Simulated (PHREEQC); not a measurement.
Predominance of As at 40 °C: total As 0.003 mol/kgw, in an inert sodium salt; pH is set by adding NaOH or an inert acid, and the ionic strength runs from 0.11 to 0.58 mol/kgw over the map. No CO2 enters from the air. The second axis is pe, inside the stability field of water, with full redox equilibrium. The run lets Arsenolite, As_native precipitate or redissolve, and no other solid.  Each point names the form that holds most of the As.

All values are PHREEQC results (ion-association model, wateq4f.dat), not measurements.

Q: At pe = -8.5, how does the predominant form change with pH (grid from 9 to 13, step 1)?

A: As_native (solid) at pH 9 to 10; H2AsO3- at pH 11; AsO4-3 at pH 12 to 13.

Q: At pe = -1, how does the predominant form change with pH (grid from 2 to 13, step 1)?

A: As_native (solid) at pH 2 to 3; H3AsO3 (aq) at pH 4 to 7; HAsO4-2 at pH 8 to 10; AsO4-3 at pH 11 to 13.

Phases and species missing from the database can't appear, and slow reactions may keep a real system off this map. Away from 25 °C the constants follow the database's enthalpies or fits; those with neither stay at their 25 °C values.
